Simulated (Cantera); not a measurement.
Standard-state values (1 bar) from the NASA 1993 polynomials, evaluated with Cantera. Values are per mole of reaction as written; species without (g) are pure solids or liquids, kept so even where they would boil at 1 bar. NbO: taken at fixed stoichiometry.

2 NH3(g) + 6 NbO2(g) ⇌ 6 NbO + 6 OH(g) + N2(g)

```
T (K)  ΔH° (kJ)  ΔS° (J/K)  ΔG° (kJ)  log10 K  condensed phases
-----  --------  ---------  --------  -------  ----------------
1525     -881.3     -302.1    -420.6    14.40            NbO(s)
1625        [?]        [?]       [?]      [?]            NbO(s)
1725     -861.1     -289.7    -361.4    10.94            NbO(s)
1825     -850.3     -283.6    -332.7     9.52            NbO(s)
1925     -839.1     -277.6    -304.7     8.27            NbO(s)
2025        [?]        [?]       [?]      [?]            NbO(s)
2125        [?]        [?]       [?]      [?]            NbO(s)
2225     -290.4      -28.3    -227.5     5.34            NbO(l)
2325        [?]        [?]       [?]      [?]            NbO(l)
2425     -264.4      -17.1    -223.0     4.80            NbO(l)
```

Q: What belongs in the gaps?

A: 
- 1625, ΔH° (kJ): -871.4
- 1625, ΔS° (J/K): -295.8
- 1625, ΔG° (kJ): -390.7
- 1625, log10 K: 12.56
- 2025, ΔH° (kJ): -827.4
- 2025, ΔS° (J/K): -271.7
- 2025, ΔG° (kJ): -277.2
- 2025, log10 K: 7.15
- 2125, ΔH° (kJ): -815.2
- 2125, ΔS° (J/K): -265.8
- 2125, ΔG° (kJ): -250.3
- 2125, log10 K: 6.15
- 2325, ΔH° (kJ): -277.4
- 2325, ΔS° (J/K): -22.5
- 2325, ΔG° (kJ): -225.0
- 2325, log10 K: 5.05
